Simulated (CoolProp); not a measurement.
A single-stage vapour-compression cycle with CHF3 (R23): evaporating at 193.15 K (dew point), condensing at 244.15 K (bubble point), superheat 2 K, subcooling 5 K, compressor efficiency 0.6, no pressure losses. Each further row changes one setting.

Model: reference Helmholtz-energy equation of state, Penoncello 2003, in CoolProp.

```
case                              cooling COP  pressure ratio  discharge temperature (K)  refrigerating effect (kJ/kg)  volumetric capacity (kJ/m³)
--------------------------------  -----------  --------------  -------------------------  ----------------------------  ---------------------------
as stated                                   ?            9.16                      344.8                           179                          918
evaporating temperature 198.15 K         2.09               ?                      331.2                             ?                         1200
condensing temperature 239.15 K             ?            7.72                          ?                           186                          953
subcooling 10 K                          1.85            9.16                      344.8                           186                          953
superheat 12 K                           1.75            9.16                          ?                           186                          898
compressor efficiency 0.5                   ?            9.16                          ?                           179                          918
```

**Question.** What belongs in the gaps?

**Answer.** 
- as stated, cooling COP: 1.79
- evaporating temperature 198.15 K, pressure ratio: 6.97
- evaporating temperature 198.15 K, refrigerating effect (kJ/kg): 181
- condensing temperature 239.15 K, cooling COP: 2.04
- condensing temperature 239.15 K, discharge temperature (K): 332.4
- superheat 12 K, discharge temperature (K): 359.6
- compressor efficiency 0.5, cooling COP: 1.49
- compressor efficiency 0.5, discharge temperature (K): 368.2
